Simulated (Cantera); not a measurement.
## Dilute partial oxidation

An isothermal, constant-pressure homogeneous reactor starts with C₂H₆ : O₂ : N₂ = 0.0073 : 0.0065 : 1 (molar parts), equivalence ratio 3.9, at 1623 K and 2030 Torr.

Model: GRI-Mech 3.0 (53 species, 325 reactions), integrated in Cantera.

```tsv
t (s)	x C₂H₆	x O₂	x CH₂O	x H	x CH₂	x NO
5.00e-5	0.00229	0.00568	9.58e-5	8.70e-5	2.71e-6	3.26e-8
0.000119	0.000202	0.00404	5.32e-5	0.000131	4.78e-6	1.85e-7
0.000284	2.90e-5	0.00198	1.28e-5	9.44e-5	2.65e-6	5.10e-7
0.000677	1.39e-5	0.000920	3.82e-6	4.85e-5	8.21e-7	5.62e-7
0.00161	6.24e-6	0.000415	1.34e-6	2.42e-5	2.39e-7	4.96e-7
0.00384	2.49e-6	0.000173	4.87e-7	1.25e-5	6.75e-8	4.24e-7
0.00916	9.64e-7	6.07e-5	1.75e-7	6.98e-6	1.89e-8	3.72e-7
0.0218	4.93e-7	1.36e-5	6.73e-8	4.87e-6	6.67e-9	3.31e-7
0.0520	3.61e-7	7.87e-7	3.97e-8	4.40e-6	4.15e-9	2.83e-7
0.124	2.83e-7	1.06e-9	3.40e-8	4.47e-6	3.64e-9	2.08e-7
0.296	1.93e-7	1.56e-12	2.75e-8	4.63e-6	3.09e-9	1.22e-7
0.704	1.21e-7	1.31e-12	2.04e-8	4.81e-6	2.50e-9	7.66e-8
1.68	8.07e-8	<1e-12	1.37e-8	5.01e-6	1.94e-9	7.52e-8
4.00	4.97e-8	<1e-12	7.51e-9	5.24e-6	1.34e-9	7.13e-8
```
x: mole fraction; the columns are a selection and need not sum to one.

Equilibrium at this temperature and pressure: C₂H₆ 8.03e-12, O₂ <1e-12, CH₂O 2.95e-10, H 6.05e-6, CH₂ 9.49e-12, NO <1e-12 (gas phase only).
